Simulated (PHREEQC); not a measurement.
Dissolve 75 mmol/kgw Li2SO4 and 170 mmol/kgw Sr(NO3)2 at 93 °C. Closed to the air; pH follows from the charge balance.

Model: ion-association model, phreeqc.dat, run in PHREEQC.

| Property | Result |
|---|---|
| ionic strength | 0.562 mol/kgw |
| activity of water | 0.988 |
| specific conductance | 84500 µS/cm |
| density | 0.996 g/cm³ |

| species | molality | activity | log γ |
|---|---|---|---|
| NO3- | 0.340 | 0.191 | -0.250 |
| Li+ | 0.147 | 0.0982 | -0.174 |
| Sr+2 | 0.128 | 0.0264 | -0.686 |
| SrSO4 | 0.0416 | 0.0474 | 0.056 |
| SO4-2 | 0.0301 | 0.00479 | -0.799 |
| LiSO4- | 0.00321 | 0.00205 | -0.194 |
| OH- | 2.00e-6 | 1.17e-6 | -0.233 |
| HSO4- | 1.49e-6 | 1.05e-6 | -0.153 |
| H+ | 5.11e-7 | 3.76e-7 | -0.134 |
| SrOH+ | 5.57e-9 | 3.57e-9 | -0.194 |

No solid was allowed to form. The solution is supersaturated, for example in Celestite, so a real one may precipitate; this is no full list. Species that the database lacks are ignored. At this temperature some constants are extrapolated from 25 °C, and those without enthalpy data are left unchanged.
